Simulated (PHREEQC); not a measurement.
Predominance of Ca at 25 °C: total Ca 1e-05 mol/kgw, in an inert sodium salt; pH is set by adding NaOH or an inert acid, and the ionic strength runs from 0.0011 to 0.62 mol/kgw over the map. No CO2 enters from the air. The second axis is log10 of total P in mol/kgw; Ca is present as Ca, under 0.21 atm of O2. The run lets Portlandite, Hydroxyapatite precipitate or redissolve, and no other solid.  Each point names the form that holds most of the Ca.

Model: ion-association model, wateq4f.dat, run in PHREEQC.

```
log total P | pH from 1 to 13 in steps of 1
  -1.2 | 1  1  1  1  1  1  4  4  3  3  3  3  3
  -1.7 | 1  1  1  1  1  1  4  4  2  2  3  3  2
  -2.2 | 1  1  1  1  1  1  1  1  2  2  2  3  2
  -2.7 | 1  1  1  1  1  1  1  1  2  2  2  2  2
  -3.2 | 1  1  1  1  1  1  1  1  2  2  2  2  2
  -3.7 | 1  1  1  1  1  1  1  1  2  2  2  2  2
  -4.2 | 1  1  1  1  1  1  1  1  1  2  2  2  2
  -4.7 | 1  1  1  1  1  1  1  1  1  2  2  2  2
  -5.2 | 1  1  1  1  1  1  1  1  1  1  2  2  2
  -5.7 | 1  1  1  1  1  1  1  1  1  1  1  1  1
  -6.2 | 1  1  1  1  1  1  1  1  1  1  1  1  1
  -6.7 | 1  1  1  1  1  1  1  1  1  1  1  1  1
  -7.2 | 1  1  1  1  1  1  1  1  1  1  1  1  1
```

Key: 1 = Ca+2, 2 = Hydroxyapatite (solid), 3 = CaPO4-, 4 = CaHPO4 (aq).

Phases and species missing from the database can't appear, and slow reactions may keep a real system off this map. H3PO4, which wateq4f.dat lacks, is added to it with the constant of phreeqc.dat.
